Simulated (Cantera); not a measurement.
# Adiabatic ignition

An adiabatic, constant-volume homogeneous reactor starts with CO : H₂ : CH₄ : O₂ : N₂ : H₂O = 1 : 1.4 : 0.031 : 1.31 : 4.94 : 0.42 (molar parts), at 1123 K and 14.8 atm.

Computed with Cantera and GRI-Mech 3.0 (53 species, 325 reactions). The pressure lies above the range GRI-Mech 3.0 was tuned for (to about 10 atm).

| t (s) | T (K) | P (bar) | x CO | x H₂ | x CH₄ | x O₂ | x CH₂O | x CH₃ | x H₂O₂ |
|---|---|---|---|---|---|---|---|---|---|
| 1.00e-6 | 1123 | 15.0 | 0.110 | 0.154 | 0.00341 | 0.144 | 1.16e-12 | 3.61e-10 | 5.35e-11 |
| 2.82e-6 | 1123 | 15.0 | 0.110 | 0.154 | 0.00341 | 0.144 | 8.62e-12 | 8.04e-10 | 4.82e-10 |
| 7.95e-6 | 1123 | 15.0 | 0.110 | 0.154 | 0.00341 | 0.144 | 5.06e-11 | 1.47e-9 | 4.09e-9 |
| 2.24e-5 | 1123 | 15.0 | 0.110 | 0.154 | 0.00341 | 0.144 | 3.26e-10 | 3.35e-9 | 3.51e-8 |
| 6.31e-5 | 1123 | 15.0 | 0.110 | 0.154 | 0.00341 | 0.144 | 4.38e-9 | 1.34e-8 | 3.65e-7 |
| 0.000178 | 1126 | 15.0 | 0.110 | 0.154 | 0.00341 | 0.144 | 5.26e-7 | 1.38e-7 | 1.27e-5 |
| 0.000502 | 2987 | 35.7 | 0.0353 | 0.0110 | <1e-12 | 0.0189 | 5.62e-9 | <1e-12 | 2.93e-6 |
| 0.00141 | 2983 | 35.7 | 0.0354 | 0.0111 | <1e-12 | 0.0183 | 5.66e-9 | <1e-12 | 2.87e-6 |
| 0.00399 | 2983 | 35.7 | 0.0354 | 0.0111 | <1e-12 | 0.0183 | 5.66e-9 | <1e-12 | 2.87e-6 |
| 0.0112 | 2983 | 35.7 | 0.0354 | 0.0111 | <1e-12 | 0.0183 | 5.66e-9 | <1e-12 | 2.87e-6 |
| 0.0317 | 2983 | 35.7 | 0.0354 | 0.0111 | <1e-12 | 0.0183 | 5.66e-9 | <1e-12 | 2.87e-6 |
| 0.0893 | 2983 | 35.7 | 0.0354 | 0.0111 | <1e-12 | 0.0183 | 5.66e-9 | <1e-12 | 2.87e-6 |
| 0.252 | 2983 | 35.7 | 0.0354 | 0.0111 | <1e-12 | 0.0183 | 5.66e-9 | <1e-12 | 2.87e-6 |
| 0.710 | 2983 | 35.7 | 0.0354 | 0.0111 | <1e-12 | 0.0183 | 5.66e-9 | <1e-12 | 2.87e-6 |
| 2.00 | 2983 | 35.7 | 0.0354 | 0.0111 | <1e-12 | 0.0183 | 5.66e-9 | <1e-12 | 2.87e-6 |
x: mole fraction; the columns are a selection and need not sum to one.

```json
{
 "time_of_steepest_temperature_rise": "0.409 ms",
 "temperature at 2.00 s": "2983 K",
 "equilibrium_temperature": "2983 K",
 "x(CO) at 2.00 s": "0.0354 (gas-phase equilibrium 0.0354)",
 "x(H₂) at 2.00 s": "0.0111 (gas-phase equilibrium 0.0111)",
 "x(CH₄) at 2.00 s": "<1e-12 (gas-phase equilibrium <1e-12)"
}
```
